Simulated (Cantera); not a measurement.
A freely propagating, adiabatic, planar premixed flame of C₂H₆ : O₂ : N₂ = 1 : 2.5 : 8.75 (molar parts), equivalence ratio 1.4, unburnt at 625 K and 500000 Pa; unity-Lewis-number transport, grid criteria slope 0.08 and curve 0.16, no radiation.

Model: GRI-Mech 3.0 (53 species, 325 reactions), integrated in Cantera. Unity Lewis numbers drop preferential diffusion, which matters most where H2 and H carry the flame. Burning velocities carry a grid error of a few per cent, more on coarse grids.

Question: Predict: laminar burning velocity; thermal thickness; peak x(HCO); peak x(H₂); peak x(HCN).

Answer: 
* **laminar burning velocity**: 64.1 cm/s
* **thermal thickness**: 0.102 mm
* **peak x(HCO)**: 3.01e-5
* **peak x(H₂)**: 0.0520
* **peak x(HCN)**: 6.44e-5
